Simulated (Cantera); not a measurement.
Feed: 1 mol SiC, 0.019 mol CO₂, 320 mol N₂, held at 750 Torr.

Equilibrium computed with Cantera from the NASA thermochemical tables; the gas is ideal and each condensed phase is pure. Candidate condensed phases: C, Si, SiC, SiO₂, Si₂N₂O, Si₃N₄; 34 gas species. Equilibrium is a limit: real reactors are often held back by kinetics, nucleation or transport. All values below are at 2073 K.

Base state: N₂ 1.000, CO 0.000105, Si 2.42e-5, SiO 1.34e-5 (mole fractions); condensed: SiC(s).

**Question.** What changes in the equilibrium state with this change: SiC replaced by Si?

**Answer.** 
```
species          before    after
-------------  --------  -------
N₂                1.000    1.000
SiO             1.34e-5  6.10e-5
CO             0.000105  5.80e-5
Si              2.42e-5  5.54e-5
SiN             5.32e-6  1.22e-5
SiC(s), mol       0.985        0
Si₃N₄(s), mol         0    0.318
```
The tables' values for SiN are old estimates; treat these amounts as uncertain.
